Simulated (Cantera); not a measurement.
What does this Cantera script print?

```python
import numpy as np
import cantera as ct

gas_names = [...]  # 118 gases of nasa_gas.yaml made of C, Cl, F, H
cond_names = """
    C(gr) C6H6(L) C7H8(L) C8H18(L),n-octa
""".split()


# ... load() reads the species with a 1 bar reference pressure and builds the phases ...
atoms = {
    'c-C4F8': {'C': 4, 'F': 8},
    'F2': {'F': 2},
    'H2': {'H': 2},
    'HCl': {'H': 1, 'CL': 1},
}
top_T = {'C(gr)': 4500}  # K; cautious upper limits of use, not melting points


# ... equilibrate(T, P, feed) seeds the gas with the atoms and calls Mixture.equilibrate('TP', solver="vcs", rtol=1e-11, max_steps=5000) ...
results = []
feed = {'c-C4F8': 1, 'F2': 0.3, 'H2': 0.5, 'HCl': 0.14}  # mol
P = 100000  # Pa
for T in [948, 1098, 1248, 1398, 1548, 1698, 1848, 1998]:
    mix = equilibrate(T, P, feed)
    results.append((T, P, feed, dict(zip(mix.species_names, mix.species_moles))))
    x = sorted(zip(gas.X, gas.species_names), reverse=True)
    print(f"T = {T:g} K  P = {P:g} Pa  gas = {mix.phase_moles(0):.4g} mol")
    print("   x: " + "  ".join(f"{s} {v:.3e}" for v, s in x if v > 1e-06))
    print("   condensed (mol): " + ("  ".join(f"{mix.phase(i).name} {mix.phase_moles(i):.4g}"
          for i in range(1, mix.n_phases) if mix.phase_moles(i) > 1e-12) or "none"))
```

Result:

```
T = 948 K  P = 100000 Pa  gas = 3.04 mol
   x: CF4 6.236e-01  HF 3.304e-01  HCL 4.452e-02  CCLF3 1.316e-03  CL2 1.015e-04  H2F2 5.210e-06  CCL2F2 3.812e-06  CL 1.724e-06  CHF3 1.565e-06
   condensed (mol): C(gr) 2.1
T = 1098 K  P = 100000 Pa  gas = 3.041 mol
   x: CF4 6.217e-01  HF 3.328e-01  HCL 4.207e-02  CCLF3 2.778e-03  CL2 5.643e-04  CL 3.511e-05  CCL2F2 1.415e-05  CHF3 3.287e-06  H2F2 3.200e-06
   condensed (mol): C(gr) 2.101
T = 1248 K  P = 100000 Pa  gas = 3.043 mol
   x: CF4 6.188e-01  HF 3.370e-01  HCL 3.757e-02  CCLF3 4.525e-03  CL2 1.761e-03  CL 3.212e-04  CCL2F2 3.274e-05  CHF3 5.821e-06  H2F2 2.263e-06
   condensed (mol): C(gr) 2.103
T = 1398 K  P = 100000 Pa  gas = 3.049 mol
   x: CF4 6.150e-01  HF 3.426e-01  HCL 3.123e-02  CCLF3 5.972e-03  CL2 3.476e-03  CL 1.650e-03  CCL2F2 5.133e-05  CHF3 9.194e-06  CF2 6.525e-06  CF3 5.774e-06  H2F2 1.761e-06  CLF 1.298e-06
   condensed (mol): C(gr) 2.107
T = 1548 K  P = 100000 Pa  gas = 3.06 mol
   x: CF4 6.104e-01  HF 3.485e-01  HCL 2.405e-02  CCLF3 6.628e-03  CL 5.495e-03  CL2 4.728e-03  CF2 6.683e-05  CCL2F2 5.822e-05  CF3 3.806e-05  CHF3 1.336e-05  CLF 6.923e-06  F 3.831e-06  H2F2 1.461e-06
   condensed (mol): C(gr) 2.111
T = 1698 K  P = 100000 Pa  gas = 3.078 mol
   x: CF4 6.051e-01  HF 3.534e-01  HCL 1.694e-02  CL 1.291e-02  CCLF3 6.284e-03  CL2 4.614e-03  CF2 4.497e-04  CF3 1.787e-04  CCL2F2 4.903e-05  F 3.360e-05  CLF 2.387e-05  CHF3 1.820e-05  H2F2 1.260e-06
   condensed (mol): C(gr) 2.116
T = 1848 K  P = 100000 Pa  gas = 3.102 mol
   x: CF4 5.984e-01  HF 3.567e-01  CL 2.256e-02  HCL 1.077e-02  CCLF3 5.114e-03  CL2 3.283e-03  CF2 2.202e-03  CF3 6.488e-04  F 2.072e-04  CLF 5.728e-05  CCL2F2 3.087e-05  CHF3 2.354e-05  H2F2 1.115e-06
   condensed (mol): C(gr) 2.119
T = 1998 K  P = 100000 Pa  gas = 3.133 mol
   x: CF4 5.882e-01  HF 3.576e-01  CL 3.104e-02  CF2 8.410e-03  HCL 6.261e-03  CCLF3 3.654e-03  CF3 1.924e-03  CL2 1.797e-03  F 9.706e-04  CLF 1.027e-04  CHF3 2.908e-05  CCL2F2 1.521e-05  CF 4.460e-06  C2F4 3.457e-06  C2CL2 1.163e-06
   condensed (mol): C(gr) 2.113
```

These are equilibrium values from Cantera (NASA tables, ideal gas, pure condensed phases), not measurements of a reactor. The feed counts by its element totals alone. Gases not in the tables: C2F6 and larger saturated fluorocarbons.
